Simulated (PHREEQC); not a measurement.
Part of a PHREEQC output (ion-association model, wateq4f.dat) (species under 1e-09 mol/kgw left out):

```
Initial solution 1.

-----------------------------Solution composition------------------------------

	Elements           Molality       Moles

	Ca                2.700e-04   2.700e-04
	Cl                5.240e-03   5.240e-03
	Mg                1.000e-01   1.000e-01
	Na                4.700e-03   4.700e-03
	S(6)              1.000e-01   1.000e-01

----------------------------Description of solution----------------------------

                                       pH  =   6.764      Charge balance
                                       pe  =   4.000
                        Activity of water  =   0.997
                 Ionic strength (mol/kgw)  =   1.966e-01
                       Mass of water (kg)  =   1.000e+00
                 Total alkalinity (eq/kg)  =  -2.774e-17
                       Temperature (°C)  =  25.00
                  Electrical balance (eq)  =   2.454e-14
 Percent error, 100*(Cat-|An|)/(Cat+|An|)  =   0.00
                               Iterations  =   9
                                  Total H  = 1.110124e+02
                                  Total O  = 5.590622e+01

----------------------------Distribution of species----------------------------

                                               Log       Log       Log    mole V
   Species          Molality    Activity  Molality  Activity     Gamma  cm³/mol

   H+              2.156e-07   1.721e-07    -6.666    -6.764    -0.098      0.00
   OH-             8.190e-08   5.801e-08    -7.087    -7.236    -0.150     (0)
   H2O             5.551e+01   9.973e-01     1.744    -0.001     0.000     18.07
Ca            2.700e-04
   Ca+2            1.449e-04   4.680e-05    -3.839    -4.330    -0.491     (0)
   CaSO4           1.251e-04   1.308e-04    -3.903    -3.883     0.020     (0)
Cl            5.240e-03
   Cl-             5.240e-03   3.737e-03    -2.281    -2.428    -0.147     (0)
Mg            1.000e-01
   MgSO4           5.195e-02   5.436e-02    -1.284    -1.265     0.020     (0)
   Mg+2            4.805e-02   1.655e-02    -1.318    -1.781    -0.463     (0)
   MgOH+           4.549e-07   3.482e-07    -6.342    -6.458    -0.116     (0)
Na            4.700e-03
   Na+             4.393e-03   3.270e-03    -2.357    -2.485    -0.128     (0)
   NaSO4-          3.074e-04   2.297e-04    -3.512    -3.639    -0.127     (0)
S(6)          1.000e-01
   MgSO4           5.195e-02   5.436e-02    -1.284    -1.265     0.020     (0)
   SO4-2           4.762e-02   1.401e-02    -1.322    -1.854    -0.531     (0)
   NaSO4-          3.074e-04   2.297e-04    -3.512    -3.639    -0.127     (0)
   CaSO4           1.251e-04   1.308e-04    -3.903    -3.883     0.020     (0)
   HSO4-           3.211e-07   2.345e-07    -6.493    -6.630    -0.137     (0)

------------------------------Saturation indices-------------------------------

  Phase               SI** log IAP   log K(298 K,   1 atm)

  Brucite          -5.10     11.74   16.84  Mg(OH)2
  Epsomite         -1.50     -3.64   -2.14  MgSO4:7H2O
  Gypsum           -1.60     -6.19   -4.58  CaSO4:2H2O
  H2(g)           -21.53    -24.68   -3.15  H2
  H2O(g)           -1.51     -0.00    1.51  H2O
  Halite           -6.49     -4.91    1.58  NaCl
  Mirabilite       -5.72     -6.84   -1.11  Na2SO4:10H2O
  O2(g)           -40.13    -43.03   -2.89  O2
  Portlandite     -13.60      9.20   22.80  Ca(OH)2
  Thenardite       -6.65     -6.82   -0.18  Na2SO4

**For a gas, SI = log10(fugacity). Fugacity = pressure * phi / 1 atm.
  For ideal gases, phi = 1.
```

Q: What share of the Ca does its main species hold, and what mean charge does dissolved Ca carry?

A: Ca+2 holds 54 % of the Ca; over all its species the charge per Ca is 1.07.

Precipitation was switched off in this run. Rows of some solids may be left out of the saturation table. The pe isn't typed and stays at its default of 4, so the indices of metals, sulfur and redox gases mean little.
